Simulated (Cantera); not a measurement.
A freely propagating, adiabatic, planar premixed flame of CH₄ : C₂H₆ : C₃H₈ : O₂ : N₂ = 1 : 0.17 : 0.087 : 3.74 : 14.1 (molar parts), unburnt at 475 K and 533 Torr; mixture-averaged transport, grid criteria slope 0.08 and curve 0.16, no radiation.

Model: GRI-Mech 3.0 (53 species, 325 reactions), integrated in Cantera. Burning velocities carry a grid error of a few per cent, more on coarse grids.

x: mole fraction of selected species; z is measured from the peak of heat release.

```
z (mm)       T (K)  u (m/s)     x CH₄    x C₂H₆   x C₃H₈   x CH₂CO   x H₂O₂    x C₂H₄
------  ----------  -------  --------  --------  -------  --------  -------  --------
-1.54          475    0.783    0.0523   0.00890  0.00455     <1e-8  1.34e-8   6.58e-8
-1.03          476    0.786    0.0522   0.00889  0.00455   1.84e-8  1.85e-7   1.26e-6
-0.772         482    0.796    0.0519   0.00887  0.00454   1.73e-7  1.03e-6   9.50e-6
-0.515  (withheld)    0.871    0.0501   0.00872  0.00449   2.66e-6  6.85e-6  0.000105
-0.257  (withheld)     1.42    0.0382   0.00679  0.00346   6.21e-5  2.25e-5   0.00117
-0.129  (withheld)     2.07    0.0235   0.00337  0.00136  0.000230  1.80e-5   0.00204
0       (withheld)     2.73   0.00681  0.000269  5.04e-5  0.000283  1.85e-6  0.000869
0.129         1748     3.00  0.000621   1.08e-6  4.64e-8   4.91e-5  4.34e-7   4.05e-5
0.257         1797     3.07   2.83e-5     <1e-8    <1e-8   2.44e-6  3.63e-7   5.98e-7
0.515         1856     3.15   8.94e-8     <1e-8    <1e-8     <1e-8  2.97e-7     <1e-8
1.03          1929     3.26     <1e-8     <1e-8    <1e-8     <1e-8  2.15e-7     <1e-8
2.06          2006     3.37     <1e-8     <1e-8    <1e-8     <1e-8  1.46e-7     <1e-8
4.12          2071     3.47     <1e-8     <1e-8    <1e-8     <1e-8  1.01e-7     <1e-8
```

Fill in the missing entries.


- -0.515, T (K): 526
- -0.257, T (K): 844
- -0.129, T (K): 1218
- 0, T (K): 1589
